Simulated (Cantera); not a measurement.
A closed system holds: 1 mol SiC, 0.071 mol CO₂, 3.9 mol N₂, equilibrated at 1 atm.

These are equilibrium values from Cantera (NASA tables, ideal gas, pure condensed phases), not measurements of a reactor. Candidate condensed phases: C, Si, SiC, SiO₂, Si₂N₂O, Si₃N₄; 34 gas species. Mutual solubility and eutectic melting of coexisting phases are not modelled. Rates play no part. All values below are at 1925 K.

Base state: N₂ 0.970, CO 0.0292, SiO 0.00126 (mole fractions); condensed: SiC(s) + Si₂N₂O(s).

### Question
What changes in the equilibrium state with this change: SiC replaced by Si₃N₄?

### Answer
```json
[
 {"species": "N₂", "before": "0.970", "after": "0.992"},
 {"species": "CO", "before": "0.0292", "after": "0.00753"},
 {"species": "SiO", "before": "0.00126", "after": "0.000791"},
 {"species": "SiC(s), mol", "before": "0.954", "after": "0.0409"},
 {"species": "Si₂N₂O(s), mol", "before": "0.0203", "after": "0.109"},
 {"species": "Si₃N₄(s), mol", "before": "0", "after": "0.913"}
]
```
